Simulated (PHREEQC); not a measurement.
PHREEQC input (Pitzer model, pitzer.dat):

```
SOLUTION 1
  temp 25
  units mol/kgw
  pH 7 charge
  Cl 0.744
  Na 0.2
  B 0.027
  K 0.35
  Mg 0.097
END
USE solution 1
INCREMENTAL_REACTIONS false
REACTION 1
  H2O -1
  0 9.886 18.011 24.689 30.178 34.689 38.397 41.444
  43.949 46.007 47.699 49.089 50.232 51.172 51.944 52.578
  53.1 53.528 53.88 54.17 54.408 54.603 54.764 moles
EQUILIBRIUM_PHASES 1
  Bischofite 0 0
  Brucite 0 0
  Carnallite 0 0
  Halite 0 0
  Sylvite 0 0
  Borax 0 0
  Boric_acid,s 0 0
  KB5O8:4H2O 0 0
  K2B4O7:4H2O 0 0
  NaBO2:4H2O 0 0
  NaB5O8:5H2O 0 0
  Teepleite 0 0
  MgCl2_4H2O 0 0
SELECTED_OUTPUT 1
  -reset false
  -pH true
  -pe true
  -ionic_strength true
  -water true
  -activities H2O
  -totals B Cl K Mg Na
  -molalities H+ Na+ K+ Mg+2 Cl- B(OH)3 OH- B(OH)4- B3O3(OH)4- B4O5(OH)4-2
    MgB(OH)4+ MgOH+
  -equilibrium_phases Bischofite Brucite Carnallite Halite Sylvite Borax Boric_acid,s KB5O8:4H2O K2B4O7:4H2O NaBO2:4H2O
    NaB5O8:5H2O Teepleite MgCl2_4H2O
PRINT
  -reset false
END
```

Selected output (columns that matter, 20 of 23 rows; water left (kg) added in front):

```
water left (kg)	pH	mu	B	Cl	K	Mg	Na	m_H+	m_Na+	la_H2O	Carnallite	Halite	Sylvite	Boric_acid,s
1	5.1819	0.841	0.027	0.744	0.35	0.097	0.2	7.7492e-06	0.2	-0.010086	0	0	0	0
0.821894	5.1041	1.0232	0.032851	0.90523	0.42585	0.11802	0.24334	8.8897e-06	0.24334	-0.01234	0	0	0	0
0.675514	5.0203	1.245	0.03997	1.1014	0.51812	0.14359	0.29607	1.0205e-05	0.29607	-0.015133	0	0	0	0
0.555203	4.9291	1.5148	0.048631	1.3401	0.6304	0.17471	0.36023	1.1722e-05	0.36023	-0.018612	0	0	0	0
0.375043	4.7184	2.2424	0.071992	1.9838	0.93323	0.25864	0.53327	1.5491e-05	0.53327	-0.02849	0	0	0	0
0.30824	4.5947	2.7284	0.087594	2.4137	1.1355	0.31469	0.64885	1.7818e-05	0.64885	-0.035521	0	0	0	0
0.253345	4.4553	3.3196	0.10657	2.9367	1.3815	0.38288	0.78944	2.0499e-05	0.78944	-0.04457	0	0	0	0
0.208215	4.2972	4.0391	0.12967	3.5732	1.681	0.46586	0.96055	2.3587e-05	0.96055	-0.05634	0	0	0	0
0.171138	4.117	4.9142	0.15777	4.3474	2.0451	0.56679	1.1686	2.7146e-05	1.1686	-0.071783	0	0	0	0
0.140655	3.9104	5.9792	0.19196	5.2895	2.4884	0.68963	1.4219	3.1279e-05	1.4219	-0.092238	0	0	0	0
0.0950205	3.4204	7.484	0.28415	6.4631	2.3166	1.0208	2.1048	5.2909e-05	2.1048	-0.1259	0	0	0.12987	0
0.0780855	3.1128	8.2012	0.34577	6.9589	1.9131	1.2422	2.5613	7.5582e-05	2.5613	-0.14545	0	0	0.20061	0
0.0641772	2.7926	8.9517	0.42071	7.4402	1.5836	1.5114	2.8338	0.00011104	2.8338	-0.16683	0	0.018138	0.24837	0
0.0527551	2.5455	9.3748	0.5118	7.536	1.4518	1.8387	2.4068	0.00016589	2.4068	-0.17605	0	0.073029	0.27341	0
0.0433507	2.4324	9.9138	0.47958	7.6761	1.2703	2.2376	1.9307	0.00017411	1.9307	-0.18766	0	0.1163	0.29493	0.0062099
0.0356398	2.3537	10.636	0.39106	7.914	1.0483	2.7217	1.4224	0.00015535	1.4224	-0.20508	0	0.14931	0.31264	0.013063
0.0240734	1.9768	13.126	0.22875	9.0963	0.54652	4.0293	0.49114	0.00012435	0.49114	-0.28652	0	0.18818	0.33684	0.021493
0.016763	1.9425	13.326	0.22076	9.208	0.51979	4.1185	0.45124	0.00012299	0.45124	-0.29434	0.027962	0.19244	0.31332	0.023299
0.0104309	1.9425	13.326	0.22076	9.208	0.51979	4.1185	0.45124	0.00012299	0.45124	-0.29434	0.054041	0.19529	0.29054	0.024697
0.00520285	1.9425	13.326	0.22076	9.208	0.51979	4.1185	0.45124	0.00012299	0.45124	-0.29434	0.075572	0.19765	0.27172	0.025851
```
